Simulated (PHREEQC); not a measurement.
Part of a PHREEQC output (ion-association model, phreeqc.dat) (species under 1e-09 mol/kgw left out):

```
Initial solution 1.

-----------------------------Solution composition------------------------------

	Elements           Molality       Moles

	F                 2.000e-03   2.000e-03
	Na                1.000e-03   1.000e-03

----------------------------Description of solution----------------------------

                                       pH  =   3.520      Charge balance
                                       pe  =   4.000
    Specific Conductance (µS/cm,  35°C)  = 278
                        Density (g/cm³)  =   0.99408
                               Volume (L)  =   1.00601
                        Activity of water  =   1.000
                 Ionic strength (mol/kgw)  =   1.313e-03
                       Mass of water (kg)  =   1.000e+00
                 Total alkalinity (eq/kg)  =  -1.000e-03
                       Temperature (°C)  =  35.00
                  Electrical balance (eq)  =   5.099e-12
 Percent error, 100*(Cat-|An|)/(Cat+|An|)  =   0.00
                               Iterations  =   7
                                  Total H  = 1.110134e+02
                                  Total O  = 5.550622e+01

----------------------------Distribution of species----------------------------

                                               Log       Log       Log    mole V
   Species          Molality    Activity  Molality  Activity     Gamma  cm³/mol

   H+              3.137e-04   3.017e-04    -3.503    -3.520    -0.017      0.00
   H2O             5.551e+01   9.999e-01     1.744    -0.000     0.000     18.12
F             2.000e-03
   F-              1.309e-03   1.256e-03    -2.883    -2.901    -0.018     -1.29
   HF              6.826e-04   6.828e-04    -3.166    -3.166     0.000     12.90
   HF2-            3.662e-06   3.514e-06    -5.436    -5.454    -0.018     22.41
   NaF             6.930e-07   6.932e-07    -6.159    -6.159     0.000      7.59
Na            1.000e-03
   Na+             9.993e-04   9.591e-04    -3.000    -3.018    -0.018     -1.01
   NaF             6.930e-07   6.932e-07    -6.159    -6.159     0.000      7.59

------------------------------Saturation indices-------------------------------

  Phase               SI** log IAP   log K(308 K,   1 atm)

  H2(g)           -15.11    -18.23   -3.12  H2
  H2O(g)           -1.26     -0.00    1.26  H2O
  O2(g)           -49.83    -52.79   -2.96  O2

**For a gas, SI = log10(fugacity). Fugacity = pressure * phi / 1 atm.
  For ideal gases, phi = 1.
```

Question: What share of the F does its main species hold, and what mean charge does dissolved F carry?

Answer: F- holds 65 % of the F; over all its species the charge per F is -0.66.

Precipitation was switched off in this run. Complexes and solids missing from the database can't appear. Rows of some solids may be left out of the saturation table. The pe isn't typed and stays at its default of 4, so the indices of metals, sulfur and redox gases mean little. Solids whose constants lack an enthalpy keep their 25 °C log K in the table.
